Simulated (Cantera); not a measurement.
What does this Cantera script print?

```python
import numpy as np
import cantera as ct

gas = ct.Solution("gri30.yaml")
gas.TPX = 675, 71000, {'CH4': 1, 'C2H6': 0.17, 'C3H8': 0.087, 'O2': 3.74, 'N2': 14.1}
flame = ct.FreeFlame(gas, width=0.051)
flame.set_refine_criteria(ratio=3, slope=0.08, curve=0.16)
flame.transport_model = "mixture-averaged"
flame.solve(loglevel=0, auto=True)
z, T = flame.grid, flame.T
thick = (T[-1] - T[0]) / np.gradient(T, z).max()
show = ['CH4', 'C2H6', 'C3H8', 'CH2CO', 'H2O2', 'C2H4']
print(f"laminar burning velocity  {flame.velocity[0] * 100:.3f} cm/s")
print(f"burnt temperature         {T[-1]:.1f} K")
print(f"thermal thickness         {thick * 1e3:.4f} mm")
print(f"grid points               {len(z)}")
z0 = z[flame.heat_release_rate.argmax()]
print(f"{'z/mm':>9s}{'T/K':>9s}{'u/(m/s)':>9s}" + "".join(f"{s:>11s}" for s in show))
rows = []
for k in (-3, -2, -1.5, -1, -0.5, -0.25, 0, 0.25, 0.5, 1, 2, 4, 8):
    zz = z0 + k * thick
    rows.append([k * thick, np.interp(zz, z, T), np.interp(zz, z, flame.velocity),
                 *(np.interp(zz, z, flame.X[gas.species_index(s)]) for s in show)])
    print(f"{rows[-1][0] * 1e3:9.3f}{rows[-1][1]:9.1f}{rows[-1][2]:9.3f}" + "".join(f"{x:11.3e}" for x in rows[-1][3:]))
```

It prints:

```
laminar burning velocity  162.307 cm/s
burnt temperature         2267.7 K
thermal thickness         0.4299 mm
grid points               150
     z/mm      T/K  u/(m/s)        CH4       C2H6       C3H8      CH2CO       H2O2       C2H4
   -1.290    675.1    1.624  5.232e-02  8.896e-03  4.553e-03  2.391e-09  1.549e-08  2.278e-07
   -0.860    676.5    1.630  5.218e-02  8.883e-03  4.547e-03  4.299e-08  1.699e-07  3.285e-06
   -0.645    681.2    1.644  5.186e-02  8.858e-03  4.538e-03  2.564e-07  7.101e-07  1.674e-05
   -0.430    712.8    1.727  5.031e-02  8.712e-03  4.481e-03  3.145e-06  3.760e-06  1.409e-04
   -0.215    971.1    2.386  3.966e-02  6.943e-03  3.406e-03  8.035e-05  1.395e-05  1.389e-03
   -0.107   1315.7    3.277  2.464e-02  3.342e-03  1.257e-03  2.982e-04  1.268e-05  2.349e-03
    0.000   1674.4    4.215  7.419e-03  2.663e-04  4.633e-05  3.534e-04  1.654e-06  9.921e-04
    0.107   1832.4    4.621  7.858e-04  1.439e-06  5.818e-08  7.576e-05  3.986e-07  5.818e-05
    0.215   1876.8    4.721  4.443e-05  2.182e-09  1.655e-11  5.443e-06  3.023e-07  1.207e-06
    0.430   1925.8    4.817  1.895e-07  6.056e-14  5.793e-17  2.729e-08  2.628e-07  1.059e-09
    0.860   1990.9    4.951  4.326e-11  1.569e-19  1.626e-23  9.834e-12  2.068e-07  4.759e-14
    1.720   2069.7    5.121  3.192e-17  3.060e-27  8.875e-34  1.554e-17  1.523e-07  2.510e-21
    3.439   2147.9    5.287  3.692e-18  2.256e-30  5.896e-44  2.760e-20  1.131e-07  1.861e-27
```

Computed with Cantera and GRI-Mech 3.0 (53 species, 325 reactions). Burning velocities carry a grid error of a few per cent, more on coarse grids.
